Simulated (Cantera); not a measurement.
Gas-phase reforming

An isothermal, constant-pressure homogeneous reactor starts with 59.2 % CH4, 40.8 % CO2, at 1498 K and 120000 Pa.

Computed with Cantera and GRI-Mech 3.0 (53 species, 325 reactions).

| t (s) | x CH4 | x CO2 | x CH2O | x H2O2 | x CH2 | x CH3 |
|---|---|---|---|---|---|---|
| 2.00e-6 | 0.592 | 0.408 | <1e-12 | <1e-12 | <1e-12 | 1.53e-6 |
| 1.23e-5 | 0.592 | 0.408 | 2.93e-11 | <1e-12 | 5.71e-12 | 9.50e-6 |
| 7.52e-5 | 0.592 | 0.408 | 5.04e-9 | <1e-12 | 1.85e-10 | 5.40e-5 |
| 0.000461 | 0.591 | 0.408 | 2.66e-7 | <1e-12 | 9.99e-10 | 0.000126 |
| 0.00283 | 0.589 | 0.408 | 2.31e-6 | <1e-12 | 2.45e-9 | 0.000197 |
| 0.0173 | 0.565 | 0.403 | 4.10e-6 | <1e-12 | 4.42e-9 | 0.000260 |
| 0.106 | 0.444 | 0.358 | 2.23e-6 | <1e-12 | 2.80e-9 | 0.000176 |
| 0.652 | 0.191 | 0.170 | 9.53e-7 | <1e-12 | 3.81e-9 | 8.54e-5 |
| 4.00 | 0.0720 | 0.0518 | 3.09e-7 | <1e-12 | 3.34e-9 | 4.05e-5 |
x: mole fraction; the columns are a selection and need not sum to one.

Equilibrium at this temperature and pressure: CH4 0.0507, CO2 2.21e-6, CH2O 1.13e-7, H2O2 <1e-12, CH2 4.27e-10, CH3 2.30e-5 (gas phase only).
